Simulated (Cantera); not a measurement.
**Premixed flame**

A freely propagating, adiabatic, planar premixed flame of C₂H₄ : O₂ : N₂ = 1 : 2.14 : 10.5 (molar parts), unburnt at 300 K and 285 Torr; mixture-averaged transport, grid criteria slope 0.08 and curve 0.16, no radiation.

Computed with Cantera and GRI-Mech 3.0 (53 species, 325 reactions). GRI-Mech 3.0 was tuned for natural gas; its chemistry of ethylene as a main component is partial and can be far from experiment. Burning velocities carry a grid error of a few per cent, more on coarse grids.

```csv
z (mm),T (K),u (m/s),x C₂H₄,x O₂,x CH₂O,x NO,x C₂H₆,x CH₂CO
-2.36,300,0.595,0.0733,0.157,<1e-8,<1e-8,<1e-8,<1e-8
-1.58,300,0.597,0.0732,0.157,1.91e-7,<1e-8,2.37e-8,1.80e-8
-1.18,303,0.603,0.0730,0.156,2.09e-6,<1e-8,2.80e-7,2.41e-7
-0.788,330,0.660,0.0722,0.154,3.81e-5,1.33e-8,6.02e-6,6.35e-6
-0.394,677,1.39,0.0598,0.128,0.00105,6.95e-7,0.000256,0.000383
-0.197,1075,2.24,0.0395,0.0927,0.00168,2.43e-6,0.000450,0.00158
0,1436,3.05,0.0169,0.0557,0.000863,5.52e-6,0.000168,0.00226
0.197,1670,3.58,0.00396,0.0292,0.000275,1.10e-5,1.80e-5,0.000959
0.394,1790,3.84,0.000504,0.0140,9.22e-5,1.87e-5,8.47e-7,0.000187
0.788,1856,3.97,2.89e-6,0.00342,6.07e-6,3.20e-5,<1e-8,3.57e-6
1.58,1876,4.00,<1e-8,0.000881,3.53e-8,4.31e-5,<1e-8,1.52e-8
3.15,1889,4.02,<1e-8,0.000594,<1e-8,4.88e-5,<1e-8,<1e-8
6.30,1906,4.05,<1e-8,0.000434,<1e-8,5.09e-5,<1e-8,<1e-8
```
x: mole fraction of selected species; z is measured from the peak of heat release.

```
Item                         Result
------------------------  ---------
laminar burning velocity  59.5 cm/s
thermal thickness          0.788 mm
peak x(CH₂O)                0.00170
peak x(C₂H₆)               0.000460
peak x(CH₂CO)               0.00235
grid points                     151
```
